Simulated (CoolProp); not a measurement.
The fluid at 326.27 K and 1.64 MPa expands adiabatically to 0.158 MPa with isentropic efficiency 0.8. The same conditions are run with several fluids, on thermodynamics alone (safety and materials aside).

Model: reference Helmholtz-energy equation of state of each fluid (carbonyl sulfide: Lemmon 2006; CH3F (R41): Lemmon 2006; CHF3 (R23): Penoncello 2003; CF4 (R14): Platzer 1990; methane: Setzmann 1991), in CoolProp. The equations of Platzer and Polt are older, rougher fits.

Question: Rank carbonyl sulfide, CH3F (R41), CHF3 (R23), CF4 (R14), methane by work (kJ/kg), highest first.

Answer: methane (238), CH3F (R41) (106), carbonyl sulfide (60.7), CHF3 (R23) (55.4), CF4 (R14) (47.6)

| fluid | final temperature (K) | final phase | final density (kg/m³) |
|---|---|---|---|
| carbonyl sulfide | 233.1 | two-phase, vapour fraction 0.947 | 5.38 |
| CH3F (R41) | 209.9 | gas | 3.24 |
| CHF3 (R23) | 232.7 | gas | 5.89 |
| CF4 (R14) | 249.3 | gas | 6.78 |
| methane | 212.1 | gas | 1.45 |
